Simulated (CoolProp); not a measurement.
The fluid at 298.15 K and 1.54 MPa flows at 2.1 m/s in a round tube of 25 mm bore and 0.25 µm roughness, fully developed (64/Re and Nu = 3.66 if laminar; Colebrook and Gnielinski if turbulent). The same conditions are run with several fluids, on thermodynamics alone (safety and materials aside).

The numbers come from the reference Helmholtz-energy equation of state of each fluid (ammonia: Gao 2020; R236FA: Pan 2012; R1234yf: Lemmon 2022; ethylbenzene: Zhou 2012; n-butane: Bücker 2006) in CoolProp.

| fluid | Reynolds number | Darcy friction factor | pressure drop (Pa/m) | heat-transfer coefficient (W/(m² K)) | mass flow (kg/h) |
|---|---|---|---|---|---|
| ammonia | 239000 | 0.0152 | 809 | 10400 | ? |
| R236FA | 245000 | 0.0151 | ? | ? | 5070 |
| R1234yf | ? | 0.0139 | 1350 | 3410 | ? |
| ethylbenzene | 73200 | ? | 1470 | 2540 | ? |
| n-butane | 187000 | 0.0159 | 807 | 3240 | ? |

What belongs in the gaps?


- ammonia, mass flow (kg/h): 2240
- R236FA, pressure drop (Pa/m): 1820
- R236FA, heat-transfer coefficient (W/(m² K)): 3260
- R1234yf, Reynolds number: 388000
- R1234yf, mass flow (kg/h): 4070
- ethylbenzene, Darcy friction factor: 0.0193
- ethylbenzene, mass flow (kg/h): 3200
- n-butane, mass flow (kg/h): 2130

Transport values come from each fluid's own correlations; those of R236FA, R1234yf, ethylbenzene are estimates that may be off by 10 % or more.
